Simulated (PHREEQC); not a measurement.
Predominance of Si at 40 °C: total Si 0.0009 mol/kgw, in an inert sodium salt; pH is set by adding NaOH or an inert acid, and the ionic strength runs from 0.0037 to 0.76 mol/kgw over the map. No CO2 enters from the air. The second axis is log10 of total F in mol/kgw; Si is present as Si, under 0.21 atm of O2. Solids allowed: Quartz. Others were left out.  Each point names the form that holds most of the Si.

The numbers come from PHREEQC with the ion-association model, wateq4f.dat.

```
log total F | pH from 4 to 13 in steps of 0.56
    -1 | d  d  d  a  a  a  a  a  a  a  a  b  b  b  b  c  c
 -1.33 | d  d  d  a  a  a  a  a  a  a  a  b  b  b  b  c  c
 -1.67 | d  d  a  a  a  a  a  a  a  a  a  b  b  b  b  c  c
    -2 | d  a  a  a  a  a  a  a  a  a  a  b  b  b  b  c  c
 -2.33 | a  a  a  a  a  a  a  a  a  a  a  b  b  b  b  b  c
 -2.67 | a  a  a  a  a  a  a  a  a  a  a  b  b  b  b  b  c
    -3 | a  a  a  a  a  a  a  a  a  a  a  b  b  b  b  b  c
 -3.33 | a  a  a  a  a  a  a  a  a  a  a  b  b  b  b  b  c
 -3.67 | a  a  a  a  a  a  a  a  a  a  a  b  b  b  b  b  c
    -4 | a  a  a  a  a  a  a  a  a  a  a  b  b  b  b  b  c
 -4.33 | a  a  a  a  a  a  a  a  a  a  a  b  b  b  b  b  c
 -4.67 | a  a  a  a  a  a  a  a  a  a  a  b  b  b  b  b  c
    -5 | a  a  a  a  a  a  a  a  a  a  a  b  b  b  b  b  c
```

Key: a = Quartz (solid), b = H3SiO4-, c = H2SiO4-2, d = SiF6-2.

Phases and species missing from the database can't appear, and slow reactions may keep a real system off this map. Constants without temperature data keep their 25 °C values here. SiF6-2 is the database's only silicon fluoride.
